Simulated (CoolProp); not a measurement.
The fluid at 293.15 K and 0.0646 MPa flows at 1 m/s in a round tube of 2 mm bore and 0.25 µm roughness, fully developed (64/Re and Nu = 3.66 if laminar; Colebrook and Gnielinski if turbulent). The same conditions are run with several fluids, on thermodynamics alone (safety and materials aside).

Values from CoolProp's reference Helmholtz-energy equation of state of each fluid (R227EA: Lemmon 2016; R407C: Lemmon 2003; CHF3 (R23): Penoncello 2003; propylene: Lemmon 2013; R1234ze(E): Thol 2016). Blends and air are pseudo-pure fits.

| fluid | Reynolds number | Darcy friction factor | pressure drop (Pa/m) | heat-transfer coefficient (W/(m² K)) | mass flow (kg/h) |
|---|---|---|---|---|---|
| R227EA | 807 | 0.0793 | [?] | 23.7 | 0.0519 |
| R407C | 384 | 0.167 | 96.3 | 23.5 | 0.0261 |
| CHF3 (R23) | [?] | 0.252 | 117 | 24.3 | [?] |
| propylene | [?] | 0.239 | 67.3 | 30.4 | 0.0127 |
| R1234ze(E) | 506 | 0.126 | 97.1 | [?] | 0.0347 |

Fill in the missing entries.


- R227EA, pressure drop (Pa/m): 91.1
- CHF3 (R23), Reynolds number: 254
- CHF3 (R23), mass flow (kg/h): 0.0211
- propylene, Reynolds number: 268
- R1234ze(E), heat-transfer coefficient (W/(m² K)): 24.5

Transport values come from each fluid's own correlations; those of R227EA, propylene, R1234ze(E) are estimates that may be off by 10 % or more.
